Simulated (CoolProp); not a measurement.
n-dodecane at 298.15 K and 0.884 MPa is throttled through a valve to 0.557 MPa with no heat exchange. Each further row changes one setting.

Model: reference Helmholtz-energy equation of state, Lemmon 2004, in CoolProp. It is a short technical equation, of lower accuracy than the large ones.

| case | temperature change (K) |
|---|---|
| as stated | +0.1 |
| outlet pressure 0.167 MPa | +0.3 |
| outlet pressure 0.724 MPa | +0.1 |
